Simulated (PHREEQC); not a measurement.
PHREEQC input (Pitzer model, pitzer.dat):

```
SOLUTION 1
  temp 35
  units mol/kgw
  pH 7 charge
  Cl 0.98
  K 0.74
  Na 0.24
END
```

Output (species under 1e-10 mol/kgw left out):

```
Initial solution 1.

-----------------------------Solution composition------------------------------

	Elements           Molality       Moles

	Cl                9.800e-01   9.800e-01
	K                 7.400e-01   7.400e-01
	Na                2.400e-01   2.400e-01

----------------------------Description of solution----------------------------

                                       pH  =   6.791      Charge balance
                                       pe  =   4.000
    Specific Conductance (µS/cm,  35°C)  = 110050
                        Density (g/cm³)  =   1.03576
                               Volume (L)  =   1.03228
                        Activity of water  =   0.968
                 Ionic strength (mol/kgw)  =   9.800e-01
                       Mass of water (kg)  =   1.000e+00
                 Total alkalinity (eq/kg)  =   2.052e-17
                       Temperature (°C)  =  35.00
                  Electrical balance (eq)  =   4.693e-15
 Percent error, 100*(Cat-|An|)/(Cat+|An|)  =   0.00
                               Iterations  =   6
                         Gamma iterations  =   4
                      Osmotic coefficient  =   0.90859
                         Density of water  =   0.99403
                                  Total H  = 1.110124e+02
                                  Total O  = 5.550622e+01

----------------------------Distribution of species----------------------------

                                                    MacInnes  MacInnes
                                MacInnes       Log       Log       Log    mole V
   Species          Molality    Activity  Molality  Activity     Gamma  cm³/mol

   OH-             1.950e-07   1.251e-07    -6.710    -6.903    -0.193     -1.78
   H+              1.950e-07   1.618e-07    -6.710    -6.791    -0.081      0.00
   H2O             5.551e+01   9.684e-01     1.744    -0.014     0.000     18.12
Cl            9.800e-01
   Cl-             9.800e-01   5.953e-01    -0.009    -0.225    -0.217     19.17
K             7.400e-01
   K+              7.400e-01   4.549e-01    -0.131    -0.342    -0.211     10.09
Na            2.400e-01
   Na+             2.400e-01   1.594e-01    -0.620    -0.798    -0.178      0.05

------------------------------Saturation indices-------------------------------

  Phase               SI** log IAP   log K(308 K,   1 atm)

  H2O(g)           -1.27     -0.01    1.26  H2O
  Halite           -2.62     -1.02    1.60  NaCl
  Sylvite          -1.57     -0.57    1.00  KCl

**For a gas, SI = log10(fugacity). Fugacity = pressure * phi / 1 atm.
  For ideal gases, phi = 1.
```

This is a speciation only: nothing precipitates in the calculation. Species that the database lacks are ignored. Rows of some solids may be left out of the saturation table. The pe isn't typed and stays at its default of 4, so the indices of metals, sulfur and redox gases mean little. Solids whose constants lack an enthalpy keep their 25 °C log K in the table.
